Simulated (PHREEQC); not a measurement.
Part of a PHREEQC output (ion-association model, wateq4f.dat) (species under 1e-09 mol/kgw left out):

```
Initial solution 1.

-----------------------------Solution composition------------------------------

	Elements           Molality       Moles

	Ba                2.002e-05   2.002e-05
	Ca                7.809e-04   7.809e-04
	Cl                1.619e-03   1.619e-03
	Cu(2)             1.224e-04   1.224e-04
	K                 1.215e-04   1.215e-04
	Mg                2.546e-04   2.546e-04
	Mn(2)             1.269e-04   1.269e-04
	Na                2.775e-03   2.775e-03
	S(6)              9.900e-03   9.900e-03

----------------------------Description of solution----------------------------

                                       pH  =   2.090
                                       pe  =   9.100
                        Activity of water  =   1.000
                 Ionic strength (mol/kgw)  =   1.838e-02
                       Mass of water (kg)  =   1.000e+00
                 Total alkalinity (eq/kg)  =  -1.542e-02
                       Temperature (°C)  =  76.00
                  Electrical balance (eq)  =  -4.903e-04
 Percent error, 100*(Cat-|An|)/(Cat+|An|)  =  -1.73
                               Iterations  =   6
                                  Total H  = 1.110279e+02
                                  Total O  = 5.554582e+01

----------------------------Distribution of species----------------------------

                                               Log       Log       Log    mole V
   Species          Molality    Activity  Molality  Activity     Gamma  cm³/mol

   H+              9.212e-03   8.128e-03    -2.036    -2.090    -0.054      0.00
   H2O             5.551e+01   9.996e-01     1.744    -0.000     0.000     18.49
Ba            2.002e-05
   Ba+2            1.318e-05   7.417e-06    -4.880    -5.130    -0.250     (0)
   BaSO4           6.842e-06   6.871e-06    -5.165    -5.163     0.002     (0)
Ca            7.809e-04
   Ca+2            5.764e-04   3.266e-04    -3.239    -3.486    -0.247     (0)
   CaSO4           1.802e-04   1.809e-04    -3.744    -3.742     0.002     (0)
   CaHSO4+         2.434e-05   2.098e-05    -4.614    -4.678    -0.064     (0)
Cl            1.619e-03
   Cl-             1.617e-03   1.389e-03    -2.791    -2.857    -0.066     (0)
   CuCl+           1.962e-06   1.690e-06    -5.707    -5.772    -0.065     (0)
   MnCl+           3.318e-07   2.874e-07    -6.479    -6.542    -0.062     (0)
   CuCl2           2.011e-09   2.019e-09    -8.697    -8.695     0.002     (0)
Cu(2)         1.224e-04
   Cu+2            9.327e-05   5.357e-05    -4.030    -4.271    -0.241     (0)
   CuSO4           2.720e-05   2.732e-05    -4.565    -4.564     0.002     (0)
   CuCl+           1.962e-06   1.690e-06    -5.707    -5.772    -0.065     (0)
   CuCl2           2.011e-09   2.019e-09    -8.697    -8.695     0.002     (0)
K             1.215e-04
   K+              1.182e-04   1.016e-04    -3.927    -3.993    -0.066     (0)
   KSO4-           3.251e-06   2.821e-06    -5.488    -5.550    -0.062     (0)
Mg            2.546e-04
   Mg+2            1.447e-04   8.297e-05    -3.840    -4.081    -0.241     (0)
   MgSO4           1.099e-04   1.104e-04    -3.959    -3.957     0.002     (0)
Mn(2)         1.269e-04
   Mn+2            8.839e-05   5.077e-05    -4.054    -4.294    -0.241     (0)
   MnSO4           3.815e-05   3.831e-05    -4.419    -4.417     0.002     (0)
   MnCl+           3.318e-07   2.874e-07    -6.479    -6.542    -0.062     (0)
Na            2.775e-03
   Na+             2.742e-03   2.369e-03    -2.562    -2.625    -0.063     (0)
   NaSO4-          3.333e-05   2.893e-05    -4.477    -4.539    -0.062     (0)
S(6)          9.900e-03
   HSO4-           6.186e-03   5.343e-03    -2.209    -2.272    -0.064     (0)
   SO4-2           3.291e-03   1.849e-03    -2.483    -2.733    -0.250     (0)
   CaSO4           1.802e-04   1.809e-04    -3.744    -3.742     0.002     (0)
   MgSO4           1.099e-04   1.104e-04    -3.959    -3.957     0.002     (0)
   MnSO4           3.815e-05   3.831e-05    -4.419    -4.417     0.002     (0)
   NaSO4-          3.333e-05   2.893e-05    -4.477    -4.539    -0.062     (0)
   CuSO4           2.720e-05   2.732e-05    -4.565    -4.564     0.002     (0)
   CaHSO4+         2.434e-05   2.098e-05    -4.614    -4.678    -0.064     (0)
   BaSO4           6.842e-06   6.871e-06    -5.165    -5.163     0.002     (0)
   KSO4-           3.251e-06   2.821e-06    -5.488    -5.550    -0.062     (0)

------------------------------Saturation indices-------------------------------

  Phase               SI** log IAP   log K(349 K,   1 atm)

  Antlerite       -15.48     -7.19    8.29  Cu3(OH)4SO4
  Atacamite       -10.47     -5.13    5.34  Cu2(OH)3Cl
  Barite            1.68     -7.86   -9.54  BaSO4
  Birnessite      -21.34     22.27   43.60  MnO2
  Brochantite     -22.62     -7.28   15.34  Cu4(OH)6SO4
  Brucite         -13.84      0.10   13.94  Mg(OH)2
  Chalcanthite     -4.52     -7.01   -2.49  CuSO4:5H2O
  Cu(OH)2          -7.10     -0.09    7.01  Cu(OH)2
  CuOCuSO4        -14.82     -7.10    7.72  CuO:CuSO4
  CuSO4            -8.07     -7.00    1.07  CuSO4
  Epsomite         -4.98     -6.82   -1.84  MgSO4:7H2O
  Gypsum           -1.50     -6.22   -4.72  CaSO4:2H2O
  H2(g)           -22.38    -25.72   -3.34  H2
  H2O(g)           -0.38     -0.00    0.38  H2O
  Halite           -7.16     -5.48    1.68  NaCl
  Hausmannite     -28.22     22.04   50.25  Mn3O4
  Langite         -19.83     -7.28   12.55  Cu4(OH)6SO4:H2O
  Manganite       -14.26     11.08   25.34  MnOOH
  Melanothallite  -12.40     -9.99    2.41  CuCl2
  Mirabilite       -8.90     -7.99    0.92  Na2SO4:10H2O
  MnCl2:4H2O      -14.58    -10.01    4.57  MnCl2:4H2O
  MnSO4            -8.04     -7.03    1.01  MnSO4
  Nsutite         -20.30     22.27   42.56  MnO2
  O2(g)           -23.79    -26.89   -3.10  O2
  Portlandite     -18.79      0.69   19.48  Ca(OH)2
  Pyrochroite     -15.31     -0.11   15.20  Mn(OH)2
  Pyrolusite      -12.14     22.27   34.41  MnO2
  Tenorite         -6.08     -0.09    5.99  CuO
  Thenardite       -7.74     -7.98   -0.24  Na2SO4

**For a gas, SI = log10(fugacity). Fugacity = pressure * phi / 1 atm.
  For ideal gases, phi = 1.
```

Problem. What share of the Na does its main species hold, and what mean charge does dissolved Na carry?

Solution. Na+ holds 99 % of the Na; over all its species the charge per Na is 0.98.

No solid was allowed to form. Examples of supersaturated solids here: Barite. Others may be too. Constants without temperature data keep their 25 °C values here. Rows of some solids may be left out of the saturation table. Solids whose constants lack an enthalpy keep their 25 °C log K in the table.
